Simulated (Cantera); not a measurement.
# Gas-phase reforming

An isothermal, constant-pressure homogeneous reactor starts with CH4 : CO2 = 1 : 1.7 (molar parts), at 1400 K and 4.05 atm.

Model: GRI-Mech 3.0 (53 species, 325 reactions), integrated in Cantera.

```tsv
t (s)	x CH4	x CO2	x H2O2	x CH3	x O2	x OH	x CH2CO
0.000400	0.370	0.630	<1e-12	1.74e-5	<1e-12	2.14e-11	<1e-12
0.000972	0.370	0.630	<1e-12	1.84e-5	<1e-12	2.27e-11	<1e-12
0.00236	0.370	0.630	<1e-12	2.06e-5	<1e-12	2.62e-11	3.40e-12
0.00574	0.370	0.630	<1e-12	2.46e-5	<1e-12	3.68e-11	2.57e-11
0.0139	0.368	0.629	<1e-12	3.06e-5	<1e-12	7.19e-11	2.35e-10
0.0339	0.365	0.628	<1e-12	3.53e-5	<1e-12	1.86e-10	2.51e-9
0.0823	0.357	0.625	<1e-12	3.44e-5	<1e-12	5.04e-10	2.78e-8
0.200	0.337	0.612	<1e-12	3.05e-5	<1e-12	1.31e-9	2.57e-7
0.486	0.298	0.579	<1e-12	2.59e-5	<1e-12	3.33e-9	1.48e-6
1.18	0.231	0.497	<1e-12	2.16e-5	<1e-12	8.71e-9	6.72e-6
2.87	0.139	0.359	<1e-12	1.69e-5	<1e-12	2.11e-8	2.38e-5
6.97	0.0892	0.268	<1e-12	1.38e-5	<1e-12	3.11e-8	3.04e-5
16.9	0.0939	0.230	<1e-12	1.32e-5	<1e-12	2.54e-8	1.65e-5
41.2	0.0939	0.188	<1e-12	1.17e-5	<1e-12	1.96e-8	7.27e-6
100	0.0821	0.148	<1e-12	9.14e-6	<1e-12	1.54e-8	3.01e-6
```
x: mole fraction; the columns are a selection and need not sum to one.

Equilibrium at this temperature and pressure: CH4 5.96e-5, CO2 0.0614, H2O2 <1e-12, CH3 4.96e-9, O2 <1e-12, OH 7.25e-9, CH2CO 7.20e-10 (gas phase only).
